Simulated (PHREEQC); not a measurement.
PHREEQC input (ion-association model, wateq4f.dat):

```
SOLUTION 1
  temp 25
  units mol/kgw
  pH 7 charge
  S(6) 0.078
  Na 0.078
  Br 4e-05
  N(5) 0.00038
  Cu(2) 0.00019
END
```

Output (species under 1e-12 mol/kgw left out):

```
Initial solution 1.

-----------------------------Solution composition------------------------------

	Elements           Molality       Moles

	Br                4.000e-05   4.000e-05
	Cu(2)             1.900e-04   1.900e-04
	N(5)              3.800e-04   3.800e-04
	Na                7.800e-02   7.800e-02
	S(6)              7.800e-02   7.800e-02

----------------------------Description of solution----------------------------

                                       pH  =   1.526      Charge balance
                                       pe  =   4.000
                        Activity of water  =   0.997
                 Ionic strength (mol/kgw)  =   1.437e-01
                       Mass of water (kg)  =   1.000e+00
                 Total alkalinity (eq/kg)  =  -7.804e-02
                       Temperature (°C)  =  25.00
                  Electrical balance (eq)  =   7.355e-15
 Percent error, 100*(Cat-|An|)/(Cat+|An|)  =   0.00
                               Iterations  =   9
                                  Total H  = 1.110905e+02
                                  Total O  = 5.581936e+01

----------------------------Distribution of species----------------------------

                                               Log       Log       Log    mole V
   Species          Molality    Activity  Molality  Activity     Gamma  cm³/mol

   H+              3.670e-02   2.975e-02    -1.435    -1.526    -0.091      0.00
   H2O             5.551e+01   9.968e-01     1.744    -0.001     0.000     18.07
Br            4.000e-05
   Br-             4.000e-05   3.047e-05    -4.398    -4.516    -0.118     (0)
Cu(2)         1.900e-04
   Cu+2            1.076e-04   3.883e-05    -3.968    -4.411    -0.443     (0)
   CuSO4           8.240e-05   8.517e-05    -4.084    -4.070     0.014     (0)
   CuOH+           1.751e-11   1.301e-11   -10.757   -10.886    -0.129     (0)
N(5)          3.800e-04
   NO3-            3.800e-04   2.748e-04    -3.420    -3.561    -0.141     (0)
Na            7.800e-02
   Na+             7.404e-02   5.639e-02    -1.131    -1.249    -0.118     (0)
   NaSO4-          3.962e-03   3.036e-03    -2.402    -2.518    -0.116     (0)
S(6)          7.800e-02
   HSO4-           4.134e-02   3.108e-02    -1.384    -1.508    -0.124     (0)
   SO4-2           3.262e-02   1.074e-02    -1.487    -1.969    -0.482     (0)
   NaSO4-          3.962e-03   3.036e-03    -2.402    -2.518    -0.116     (0)
   CuSO4           8.240e-05   8.517e-05    -4.084    -4.070     0.014     (0)

------------------------------Saturation indices-------------------------------

  Phase               SI** log IAP   log K(298 K,   1 atm)

  Antlerite       -17.39     -9.10    8.29  Cu3(OH)4SO4
  Brochantite     -25.80    -10.46   15.34  Cu4(OH)6SO4
  Chalcanthite     -3.75     -6.39   -2.64  CuSO4:5H2O
  Cu(OH)2         -10.00     -1.36    8.64  Cu(OH)2
  Cu2(OH)3NO3     -17.05     -7.81    9.24  Cu2(OH)3NO3
  CuOCuSO4        -19.27     -7.74   11.53  CuO:CuSO4
  CuSO4            -9.39     -6.38    3.01  CuSO4
  H2(g)           -11.05    -14.20   -3.15  H2
  H2O(g)           -1.51     -0.00    1.51  H2O
  Langite         -27.25    -10.46   16.79  Cu4(OH)6SO4:H2O
  Mirabilite       -3.37     -4.48   -1.11  Na2SO4:10H2O
  O2(g)           -61.08    -63.98   -2.89  O2
  Tenorite         -8.98     -1.36    7.62  CuO
  Thenardite       -4.29     -4.47   -0.18  Na2SO4

**For a gas, SI = log10(fugacity). Fugacity = pressure * phi / 1 atm.
  For ideal gases, phi = 1.
```

This is a speciation only: nothing precipitates in the calculation. Complexes and solids missing from the database can't appear. Rows of some solids may be left out of the saturation table. The pe isn't typed and stays at its default of 4, so the indices of metals, sulfur and redox gases mean little.
